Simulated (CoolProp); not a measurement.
A single-stage vapour-compression cycle with the fluid: evaporating at 308.15 K (dew point), condensing at 363.15 K (bubble point), superheat 5 K, subcooling 5 K, compressor efficiency 0.65, no pressure losses. The same conditions are run with several fluids, on thermodynamics alone (safety and materials aside).

The numbers come from the reference Helmholtz-energy equation of state of each fluid (R1234ze(Z): Akasaka 2019; n-butane: Bücker 2006; ammonia: Gao 2020; isobutene: Lemmon 2005; cyclohexane: Zhou 2014; dimethyl ether: Wu 2011) in CoolProp.

```
fluid           cooling COP  pressure ratio  discharge temperature (K)  refrigerating effect (kJ/kg)  volumetric capacity (kJ/m³)
--------------  -----------  --------------  -------------------------  ----------------------------  ---------------------------
R1234ze(Z)             2.83            4.38                      379.4                           135                         1600
n-butane               2.73            3.80                      370.6                           226                         1820
ammonia                2.80            3.79                      459.4                           877                         8900
isobutene              2.72            3.68                      375.0                           226                         2210
cyclohexane            3.11            6.61                      377.8                           292                          191
dimethyl ether         2.70            3.49                      391.5                           259                         4120
```
